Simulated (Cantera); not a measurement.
A perfectly stirred reactor is fed with 1.66 % C₂H₆, 0.411 % O₂, 97.9 % N₂, at 1.01 bar; it is held at 1000 K, and followed from long to short residence time.

Model: GRI-Mech 3.0 (53 species, 325 reactions), integrated in Cantera. GRI-Mech 3.0 stops at C3 and has no aromatics, soot or wall deposition, so with more carbon than oxygen in the feed, carbon stays in small species such as C2H2 where larger ones or solid carbon would form.

One state of this run: x C₂H₆ = 0.00602; x O₂ = 0.000701; x HCN = 5.08e-12; x CH₂CO = 0.000188; x CO₂ = 0.000127; x O = 1.65e-9; x CO = 0.00311. x: mole fraction; the columns are a selection and need not sum to one.

Task: Which value of τ (s) does it belong to?
(A) 0.82
(B) 0.13
(C) 0.012
(D) 0.51

Result: D, 0.51
